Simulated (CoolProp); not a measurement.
A single-stage vapour-compression cycle with CF3OCH3 (HFE-143m): evaporating at 263.15 K (dew point), condensing at 294.15 K (bubble point), superheat 10 K, subcooling 0 K, compressor efficiency 0.8, no pressure losses. Each further row changes one setting.

The numbers come from the reference Helmholtz-energy equation of state, Akasaka 2012 in CoolProp.

```json
[
 {"case": "as stated", "cooling COP": "5.90", "pressure ratio": "2.88", "discharge temperature (K)": "311.2", "refrigerating effect (kJ/kg)": "171", "volumetric capacity (kJ/m³)": "1420"},
 {"case": "evaporating temperature 268.15 K", "cooling COP": "7.32", "pressure ratio": "[?]", "discharge temperature (K)": "309.8", "refrigerating effect (kJ/kg)": "[?]", "volumetric capacity (kJ/m³)": "1730"},
 {"case": "condensing temperature 289.15 K", "cooling COP": "7.21", "pressure ratio": "2.47", "discharge temperature (K)": "[?]", "refrigerating effect (kJ/kg)": "178", "volumetric capacity (kJ/m³)": "1480"},
 {"case": "subcooling 5 K", "cooling COP": "6.15", "pressure ratio": "2.88", "discharge temperature (K)": "311.2", "refrigerating effect (kJ/kg)": "178", "volumetric capacity (kJ/m³)": "1480"},
 {"case": "superheat 20 K", "cooling COP": "5.94", "pressure ratio": "2.88", "discharge temperature (K)": "321.5", "refrigerating effect (kJ/kg)": "[?]", "volumetric capacity (kJ/m³)": "1430"},
 {"case": "compressor efficiency 0.7", "cooling COP": "5.16", "pressure ratio": "2.88", "discharge temperature (K)": "315.2", "refrigerating effect (kJ/kg)": "171", "volumetric capacity (kJ/m³)": "1420"}
]
```

Q: Fill in the missing entries.

A: 
- evaporating temperature 268.15 K, pressure ratio: 2.38
- evaporating temperature 268.15 K, refrigerating effect (kJ/kg): 174
- condensing temperature 289.15 K, discharge temperature (K): 305.5
- superheat 20 K, refrigerating effect (kJ/kg): 180
